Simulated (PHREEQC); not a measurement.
Part of a PHREEQC output (ion-association model, phreeqc.dat) (species under 1e-09 mol/kgw left out):

```
Initial solution 1.

-----------------------------Solution composition------------------------------

	Elements           Molality       Moles

	Al                2.900e-02   2.900e-02
	C(4)              1.000e-02   1.000e-02
	Cl                8.700e-02   8.700e-02
	Li                2.000e-02   2.000e-02

----------------------------Description of solution----------------------------

                                       pH  =   5.316      Charge balance
                                       pe  =   4.000
    Specific Conductance (µS/cm,  20°C)  = 6720
                        Density (g/cm³)  =   1.00194
                               Volume (L)  =   1.00284
                        Activity of water  =   0.998
                 Ionic strength (mol/kgw)  =   1.420e-01
                       Mass of water (kg)  =   1.000e+00
                 Total alkalinity (eq/kg)  =   2.000e-02
                       Total CO2 (mol/kg)  =   1.000e-02
                       Temperature (°C)  =  20.00
                  Electrical balance (eq)  =   2.020e-10
 Percent error, 100*(Cat-|An|)/(Cat+|An|)  =   0.00
                               Iterations  =   8
                                  Total H  = 1.110324e+02
                                  Total O  = 5.554622e+01

----------------------------Distribution of species----------------------------

                                               Log       Log       Log    mole V
   Species          Molality    Activity  Molality  Activity     Gamma  cm³/mol

   H+              5.953e-06   4.836e-06    -5.225    -5.316    -0.090      0.00
   OH-             1.918e-09   1.412e-09    -8.717    -8.850    -0.133     -3.86
   H2O             5.551e+01   9.975e-01     1.744    -0.001     0.000     18.05
Al            2.900e-02
   Al+3            1.477e-02   2.275e-03    -1.831    -2.643    -0.812    -40.68
   AlOH+2          9.620e-03   3.356e-03    -2.017    -2.474    -0.457    -26.87
   Al(OH)2+        4.503e-03   3.461e-03    -2.347    -2.461    -0.114     (0)
   Al(OH)3         6.957e-05   7.189e-05    -4.158    -4.143     0.014     (0)
   Al(OH)4-        3.487e-05   2.630e-05    -4.458    -4.580    -0.123     (0)
C(4)          1.000e-02
   CO2             8.965e-03   9.263e-03    -2.047    -2.033     0.014     34.19
   HCO3-           1.032e-03   7.931e-04    -2.986    -3.101    -0.114     24.93
   (CO2)2          1.286e-06   1.329e-06    -5.891    -5.876     0.014     68.37
   CO3-2           1.980e-08   6.907e-09    -7.703    -8.161    -0.457     -4.39
Cl            8.700e-02
   Cl-             8.700e-02   6.462e-02    -1.060    -1.190    -0.129     18.21
Li            2.000e-02
   Li+             2.000e-02   1.554e-02    -1.699    -1.808    -0.109     -0.96

------------------------------Saturation indices-------------------------------

  Phase               SI** log IAP   log K(293 K,   1 atm)

  Al(OH)3(a)        2.17     13.30   11.13  Al(OH)3
  CO2(g)           -0.63     -2.03   -1.41  CO2
  Gibbsite          4.91     13.30    8.40  Al(OH)3
  H2(g)           -18.67    -21.76   -3.09  H2
  H2O(g)           -1.63     -0.00    1.63  H2O
  O2(g)           -47.65    -50.51   -2.85  O2

**For a gas, SI = log10(fugacity). Fugacity = pressure * phi / 1 atm.
  For ideal gases, phi = 1.
```

**Question.** What share of the Al does its main species hold, and what mean charge does dissolved Al carry?

**Answer.** Al+3 holds 51 % of the Al; over all its species the charge per Al is 2.35.

Precipitation was switched off in this run. Saturation is exceeded, for instance for Al(OH)3(a), Gibbsite (slow to form); the values hold only as long as no solid forms. Rows of some solids may be left out of the saturation table. The pe isn't typed and stays at its default of 4, so the indices of metals, sulfur and redox gases mean little. The printed conductance leaves out ions that have no diffusion coefficient in the database.
